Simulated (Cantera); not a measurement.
Cantera run, input and output.

```python
import numpy as np
import cantera as ct

gas = ct.Solution("gri30.yaml")
gas.TPX = 1500, 1200000, {'C2H6': 0.0021, 'O2': 0.0032, 'N2': 1}
inlet = ct.Reservoir(gas, clone=True)

reactor = ct.IdealGasConstPressureReactor(gas, energy="off", clone=False)
exhaust = ct.Reservoir(gas, clone=True)
tau = [2.4, 1.2, 0.61, 0.31, 0.16, 0.079, 0.04, 0.02, 0.01, 0.0052, 0.0026][0]
for a, b in ((inlet, reactor), (reactor, exhaust)):
    ct.MassFlowController(a, b, mdot=lambda t: reactor.mass / tau)
net = ct.ReactorNet([reactor])
show = ['C2H6', 'O2', 'CH2CO', 'C2H', 'H2O2']

rows = []
print(f"{'tau/s':>10s}{'T/K':>9s}" + "".join(f"{s:>11s}" for s in show))
for tau in [2.4, 1.2, 0.61, 0.31, 0.16, 0.079, 0.04, 0.02, 0.01, 0.0052, 0.0026]:
    net.initial_time = 0.0
    net.advance(30 * tau)
    before = gas.X
    net.advance(40 * tau)
    drift = np.max(np.abs(gas.X - before) / (gas.X + 1e-9))
    rows.append([gas.T, *gas[show].X, drift])
    print(f"{tau:10.3e}{gas.T:9.1f}" + "".join(f"{x:11.3e}" for x in gas[show].X))
```

It prints:

```
     tau/s      T/K       C2H6         O2      CH2CO        C2H       H2O2
 2.400e+00   1500.0  1.926e-06  4.642e-05  6.288e-07  1.540e-10  1.633e-11
 1.200e+00   1500.0  3.222e-06  7.508e-05  1.030e-06  1.930e-10  2.882e-11
 6.100e-01   1500.0  5.119e-06  1.120e-04  1.639e-06  2.525e-10  4.968e-11
 3.100e-01   1500.0  7.828e-06  1.573e-04  2.565e-06  3.472e-10  8.528e-11
 1.600e-01   1500.0  1.145e-05  2.096e-04  3.885e-06  4.941e-10  1.441e-10
 7.900e-02   1500.0  1.663e-05  2.751e-04  5.835e-06  7.457e-10  2.509e-10
 4.000e-02   1500.0  2.324e-05  3.498e-04  8.249e-06  1.136e-09  4.245e-10
 2.000e-02   1500.0  3.212e-05  4.411e-04  1.118e-05  1.768e-09  7.160e-10
 1.000e-02   1500.0  4.409e-05  5.541e-04  1.452e-05  2.753e-09  1.188e-09
 5.200e-03   1500.0  5.982e-05  6.903e-04  1.820e-05  4.117e-09  1.885e-09
 2.600e-03   1500.0  8.440e-05  8.811e-04  2.311e-05  6.089e-09  3.027e-09
```

Computed with Cantera and GRI-Mech 3.0 (53 species, 325 reactions). The pressure lies above the range GRI-Mech 3.0 was tuned for (to about 10 atm).
